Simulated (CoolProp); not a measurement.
The fluid at 298.15 K and 0.178 MPa expands adiabatically to 0.0208 MPa with isentropic efficiency 0.9. The same conditions are run with several fluids, on thermodynamics alone (safety and materials aside).

Model: reference Helmholtz-energy equation of state of each fluid (R227EA: Lemmon 2016; R134a: Tillner-Roth 1994; R115: Lemmon 2016; CHF3 (R23): Penoncello 2003), in CoolProp.

```
fluid       work (kJ/kg)  final temperature (K)  final density (kg/m³)
----------  ------------  ---------------------  ---------------------
R227EA              25.6                  262.0                   1.64
R134a               41.1                  242.4                   1.06
R115                28.0                  255.1                   1.52
CHF3 (R23)          56.4                  211.8                  0.832
```
